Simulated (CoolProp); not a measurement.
Vapour-liquid equilibrium of R125 (1) + CF3OCH3 (HFE-143m) (2) at 255 kPa; x and y are mole fractions of (1).

The numbers come from the multi-fluid Helmholtz-energy mixture model, Lemmon 2005 and Akasaka 2012; pair parameters Bell 2016 in CoolProp.

Question: Give the bubble temperature and the first vapour's composition at x = 0.35, 0.65, 0.8. Is there an azeotrope?

Answer: x = 0.35: 261.0 K, y = 0.572; x = 0.65: 253.0 K, y = 0.832; x = 0.8: 249.7 K, y = 0.916. No azeotrope shows between x = 0.05 and 0.95.

Pair parameters are fitted to limited data, so mixtures are less certain than the pure fluids.
